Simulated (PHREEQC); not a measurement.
Predominance of Mn at 25 °C: total Mn 7e-06 mol/kgw, S(6) 0.0024, in an inert sodium salt; pH is set by adding NaOH or an inert acid, and the ionic strength runs from 0.11 to 0.25 mol/kgw over the map. No CO2 enters from the air. The second axis is pe, inside the stability field of water, with full redox equilibrium. The run lets Pyrochroite, MnS(Green), Pyrolusite, Manganite, Hausmannite, Bixbyite precipitate or redissolve, and no other solid.  Each point names the form that holds most of the Mn.

Model: ion-association model, wateq4f.dat, run in PHREEQC.

Question: Which form predominates at each of these points? (1) pH 13, pe -7 (Eh -0.41 V); (2) pH 13, pe -2.5 (Eh -0.15 V); (3) pH 11, pe 0.5 (Eh 0.03 V); (4) pH 13, pe -10 (Eh -0.59 V); (5) pH 12, pe 6.5 (Eh 0.38 V).

Answer: (1) Pyrochroite (solid); (2) Hausmannite (solid); (3) Hausmannite (solid); (4) Pyrochroite (solid); (5) Pyrolusite (solid).

Phases and species missing from the database can't appear, and slow reactions may keep a real system off this map.
